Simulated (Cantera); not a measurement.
Dilute partial oxidation

An isothermal, constant-pressure homogeneous reactor starts with 1.27 % C2H4, 0.919 % O2, 97.8 % N2, at 1398 K and 3.30 bar.

Cantera simulation using GRI-Mech 3.0 (53 species, 325 reactions); the numbers are that mechanism's predictions, not measurements. GRI-Mech 3.0 was tuned for natural gas; its chemistry of ethylene as a main component is partial and can be far from experiment. GRI-Mech 3.0 stops at C3 and has no aromatics, soot or wall deposition, so with more carbon than oxygen in the feed, carbon stays in small species such as C2H2 where larger ones or solid carbon would form.

| t (s) | x C2H4 | x O2 | x CH2 | x C2H2 | x H2 | x C2H | x CH4 |
|---|---|---|---|---|---|---|---|
| 1.00e-5 | 0.0127 | 0.00919 | <1e-12 | 3.03e-7 | 3.05e-7 | <1e-12 | 1.76e-11 |
| 6.45e-5 | 0.0125 | 0.00908 | 8.71e-8 | 4.87e-5 | 0.000106 | 1.05e-9 | 3.37e-6 |
| 0.000416 | 0.00447 | 0.00272 | 6.09e-7 | 0.00267 | 0.00672 | 1.66e-8 | 0.00105 |
| 0.00268 | 0.00184 | 0.000817 | 7.13e-8 | 0.00418 | 0.00926 | 3.26e-9 | 0.00149 |
| 0.0173 | 0.000515 | 0.000208 | 6.66e-9 | 0.00515 | 0.0105 | 8.46e-10 | 0.00166 |
| 0.112 | 0.000185 | 3.24e-5 | 4.82e-10 | 0.00536 | 0.0108 | 2.35e-10 | 0.00172 |
| 0.721 | 0.000165 | 4.61e-7 | 4.61e-11 | 0.00536 | 0.0110 | 1.26e-10 | 0.00172 |
| 4.65 | 0.000175 | <1e-12 | 3.69e-11 | 0.00535 | 0.0116 | 1.22e-10 | 0.00163 |
| 30.0 | 0.000188 | <1e-12 | 2.83e-11 | 0.00520 | 0.0130 | 1.15e-10 | 0.00140 |
x: mole fraction; the columns are a selection and need not sum to one.

Equilibrium at this temperature and pressure: C2H4 1.12e-5, O2 <1e-12, CH2 1.81e-12, C2H2 0.000193, H2 0.0209, C2H 3.35e-12, CH4 0.000381 (gas phase only).
